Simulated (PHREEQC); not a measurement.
Part of a PHREEQC output (ion-association model, phreeqc.dat) (species under 1e-09 mol/kgw left out):

```
Initial solution 1.

-----------------------------Solution composition------------------------------

	Elements           Molality       Moles

	C(4)              4.804e-06   4.804e-06  Equilibrium with CO2(g)
	Mg                1.000e-02   1.000e-02
	Mn(2)             9.400e-05   9.400e-05
	S(6)              1.159e-02   1.159e-02

----------------------------Description of solution----------------------------

                                       pH  =   2.832      Charge balance
                                       pe  =   4.000
    Specific Conductance (µS/cm,  65°C)  = 3555
                        Density (g/cm³)  =   0.98183
                               Volume (L)  =   1.01990
                        Activity of water  =   1.000
                 Ionic strength (mol/kgw)  =   2.274e-02
                       Mass of water (kg)  =   1.000e+00
                 Total alkalinity (eq/kg)  =  -3.000e-03
                       Total CO2 (mol/kg)  =   4.804e-06
                       Temperature (°C)  =  65.00
                  Electrical balance (eq)  =   2.637e-16
 Percent error, 100*(Cat-|An|)/(Cat+|An|)  =   0.00
                               Iterations  =   9
                                  Total H  = 1.110154e+02
                                  Total O  = 5.555260e+01

----------------------------Distribution of species----------------------------

                                               Log       Log       Log    mole V
   Species          Molality    Activity  Molality  Activity     Gamma  cm³/mol

   H+              1.680e-03   1.472e-03    -2.775    -2.832    -0.057      0.00
   H2O             5.551e+01   9.997e-01     1.744    -0.000     0.000     18.37
C(4)          4.804e-06
   CO2             4.802e-06   4.827e-06    -5.319    -5.316     0.002     36.47
   HCO3-           1.919e-09   1.651e-09    -8.717    -8.782    -0.065     25.96
Mg            1.000e-02
   Mg+2            5.160e-03   2.863e-03    -2.287    -2.543    -0.256    -22.92
   MgSO4           4.840e-03   4.865e-03    -2.315    -2.313     0.002      6.80
Mn(2)         9.400e-05
   Mn+2            6.015e-05   3.341e-05    -4.221    -4.476    -0.255    -19.62
   MnSO4           3.385e-05   3.403e-05    -4.470    -4.468     0.002     11.30
S(6)          1.159e-02
   SO4-2           5.400e-03   2.923e-03    -2.268    -2.534    -0.267     16.50
   MgSO4           4.840e-03   4.865e-03    -2.315    -2.313     0.002      6.80
   HSO4-           1.320e-03   1.128e-03    -2.879    -2.948    -0.069     41.55
   MnSO4           3.385e-05   3.403e-05    -4.470    -4.468     0.002     11.30

------------------------------Saturation indices-------------------------------

  Phase               SI** log IAP   log K(338 K,   1 atm)

  CO2(g)           -3.50     -5.32   -1.82  CO2	 Pressure   0.0 atm, phi 1.000
  H2(g)           -13.83    -16.97   -3.14  H2
  H2O(g)           -0.61     -0.00    0.61  H2O
  Hausmannite     -35.08     17.23   52.30  Mn3O4
  Manganite       -17.32      8.02   25.34  MnOOH
  O2(g)           -43.99    -47.07   -3.08  O2
  Pyrochroite     -14.01      1.19   15.20  Mn(OH)2
  Pyrolusite      -20.88     14.85   35.73  MnO2:H2O
  Rhodochrosite    -9.31    -20.56  -11.25  MnCO3

**For a gas, SI = log10(fugacity). Fugacity = pressure * phi / 1 atm.
  For ideal gases, phi = 1.
```

What share of the Mn does its main species hold, and what mean charge does dissolved Mn carry?

Mn+2 holds 64 % of the Mn; over all its species the charge per Mn is 1.28.

This is a speciation only: nothing precipitates in the calculation. Complexes and solids missing from the database can't appear. Away from 25 °C the constants follow the database's enthalpies or fits; those with neither stay at their 25 °C values. Rows of some solids may be left out of the saturation table. The pe isn't typed and stays at its default of 4, so the indices of metals, sulfur and redox gases mean little. Solids whose constants lack an enthalpy keep their 25 °C log K in the table.
